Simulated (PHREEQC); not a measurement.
0.47 g of hydrous ferric oxide (600 m²/g; 0.2 weak and 0.005 strong sites per Fe, Dzombak-Morel constants, diffuse double layer) in 1 kg of water with 0.05 mol/kgw of an inert sodium salt and 9.3e-06 mol/kgw PbCl2, 0.00022 mol/kgw NaH2PO4 and 1.3e-06 mol/kgw NaF, at 25 °C; the pH is set by adding NaOH or the inert anion's acid. Oxygen alone is held at its pressure in air (log pO2 = -0.68). CO2 from the air is kept out. Nothing may precipitate in this run.

The numbers come from PHREEQC with the ion-association model, wateq4f.dat.

```
pH    Pb sorbed (%)  P sorbed (%)  F sorbed (%)  surface charge σ (C/m²)
----  -------------  ------------  ------------  -----------------------
4              65.3         100.0          79.4                    0.203
5              99.2         100.0           ___                    0.122
5.5            99.9         100.0          47.0                    0.084
6.5           100.0         100.0          14.0                    0.031
7             100.0          99.8           ___                    0.014
8             100.0          94.7           0.9                   -0.013
9             100.0          50.8           0.2                   -0.038
9.5           100.0          23.5           0.1                   -0.053
10.5          100.0           ___           0.0                      ___
11            100.0           ___           0.0                   -0.157
12            100.0           0.0           0.0                   -0.278
```

Question: Fill in the missing entries.

Answer: 
- 5, F sorbed (%): 63.3
- 7, F sorbed (%): 5.8
- 10.5, P sorbed (%): 1.5
- 10.5, surface charge σ (C/m²): -0.111
- 11, P sorbed (%): 0.3

H3PO4, which wateq4f.dat lacks, is added to it with the constant of phreeqc.dat. The database has no phosphate complexes of Pb.
